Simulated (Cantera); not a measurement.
A perfectly stirred reactor is fed with C2H6 : O2 : N2 = 0.026 : 0.0094 : 1 (molar parts), equivalence ratio 9.7, at 975 Torr; it is held at 1350 K, and followed from long to short residence time.

Model: GRI-Mech 3.0 (53 species, 325 reactions), integrated in Cantera. GRI-Mech 3.0 stops at C3 and has no aromatics, soot or wall deposition, so with more carbon than oxygen in the feed, carbon stays in small species such as C2H2 where larger ones or solid carbon would form.

Question: Predict: x(C2H6) at τ = 4.50 s; x(O2) at τ = 4.50 s; x(CH3) at τ = 4.50 s; x(C2H6) at τ = 16.0 ms; x(O2) at τ = 16.0 ms; x(CH3) at τ = 16.0 ms; x(NO) at τ = 16.0 ms; x(N2O) at τ = 16.0 ms.

Answer: 
* **x(C2H6) at τ = 4.50 s**: 4.58e-5
* **x(O2) at τ = 4.50 s**: 0.000112
* **x(CH3) at τ = 4.50 s**: 6.81e-6
* **x(C2H6) at τ = 16.0 ms**: 0.00153
* **x(O2) at τ = 16.0 ms**: 0.00166
* **x(CH3) at τ = 16.0 ms**: 5.89e-5
* **x(NO) at τ = 16.0 ms**: 2.87e-9
* **x(N2O) at τ = 16.0 ms**: 2.02e-9
